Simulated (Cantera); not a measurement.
## Dilute partial oxidation

An isothermal, constant-pressure homogeneous reactor starts with 0.750 % C2H4, 0.523 % O2, 98.7 % N2, equivalence ratio 4.3, at 1525 K and 0.829 atm.

Computed with Cantera and GRI-Mech 3.0 (53 species, 325 reactions). GRI-Mech 3.0 was tuned for natural gas; its chemistry of ethylene as a main component is partial and can be far from experiment. GRI-Mech 3.0 stops at C3 and has no aromatics, soot or wall deposition, so with more carbon than oxygen in the feed, carbon stays in small species such as C2H2 where larger ones or solid carbon would form.

| t (s) | x C2H4 | x O2 | x C2H | x HCN | x HCO | x H2O2 |
|---|---|---|---|---|---|---|
| 3.00e-6 | 0.00750 | 0.00523 | <1e-12 | <1e-12 | 7.85e-12 | <1e-12 |
| 1.05e-5 | 0.00750 | 0.00523 | <1e-12 | <1e-12 | 3.39e-11 | <1e-12 |
| 3.67e-5 | 0.00750 | 0.00523 | <1e-12 | <1e-12 | 2.04e-10 | <1e-12 |
| 0.000128 | 0.00749 | 0.00523 | 2.24e-11 | <1e-12 | 7.86e-9 | 3.76e-12 |
| 0.000448 | 0.00256 | 0.00284 | 6.24e-7 | 3.98e-6 | 1.31e-6 | 5.62e-9 |
| 0.00157 | 0.000148 | 0.000565 | 1.47e-7 | 1.55e-5 | 2.54e-8 | 2.86e-10 |
| 0.00548 | 3.15e-5 | 0.000174 | 3.68e-8 | 1.77e-5 | 1.25e-9 | 6.38e-11 |
| 0.0191 | 1.23e-5 | 5.45e-5 | 1.25e-8 | 1.80e-5 | 1.63e-10 | 1.47e-11 |
| 0.0669 | 6.83e-6 | 1.27e-5 | 5.02e-9 | 1.81e-5 | 3.99e-11 | 2.30e-12 |
| 0.234 | 5.78e-6 | 1.07e-6 | 3.09e-9 | 1.81e-5 | 2.09e-11 | <1e-12 |
| 0.818 | 5.78e-6 | 8.40e-10 | 2.87e-9 | 1.81e-5 | 1.95e-11 | <1e-12 |
| 2.86 | 5.87e-6 | <1e-12 | 2.71e-9 | 1.81e-5 | 1.96e-11 | <1e-12 |
| 10.0 | 5.88e-6 | <1e-12 | 2.41e-9 | 1.78e-5 | 2.12e-11 | <1e-12 |
x: mole fraction; the columns are a selection and need not sum to one.

Equilibrium at this temperature and pressure: C2H4 1.75e-7, O2 <1e-12, C2H 3.83e-11, HCN 0.00433, HCO 3.69e-11, H2O2 <1e-12 (gas phase only).
